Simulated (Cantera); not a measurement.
Feed: 1 mol FeS2, a varied amount of H2, held at 100000 Pa.

Cantera equilibrium calculation (NASA polynomials, part measured and part estimated; ideal gas, pure solids and liquids). Candidate condensed phases: Fe, FeS, FeS2, S; 8 gas species. FeS: taken at fixed stoichiometry. The numbers say what is thermodynamically allowed, not how fast it happens.

Stable condensed phases, one row left out:

```
T in °C \ n(H2) in mol
         0.41 0.58 0.84  1.2  1.7  2.4  3.5    5  7.2   10   15   21
   1677     A    A    A    A    A    A    A    A    A    A    A    A
   1577     A    A    A    A    A    A    A    A    A    A    A    A
   1477     A    A    A    A    A    A    A    A    A    A    A    A
   1377     A    A    A    A    A    A    A    A    A    A    A    A
   1277     A    A    A    A    A    A    A    A    A    A    A    A
   1177     A    A    A    A    A    A    A    A    A    A    A    A
   1077     A    A    A    A    A    A    A    A    A    A    A    A
    977     A    A    A    A    A    A    A    A    A    A    A    A
    877     A    A    A    A    A    A    A    A    A    A    A    A
    777     A    A    A    A    A    A    A    A    A    A    A    A
    677     B    B    B    A    A    A    A    A    A    A    A    A
    577     B    B    B    A    A    A    A    A    A    A    A    A
    377     B    B    B    B    A    A    A    A    A    A    A    A
```

A: FeS; B: FeS + FeS2.

**Question.** Give the row for 477 °C.

**Answer.** 0.41: FeS + FeS2; 0.58: FeS + FeS2; 0.84: FeS + FeS2; 1.2: FeS; 1.7: FeS; 2.4: FeS; 3.5: FeS; 5: FeS; 7.2: FeS; 10: FeS; 15: FeS; 21: FeS.
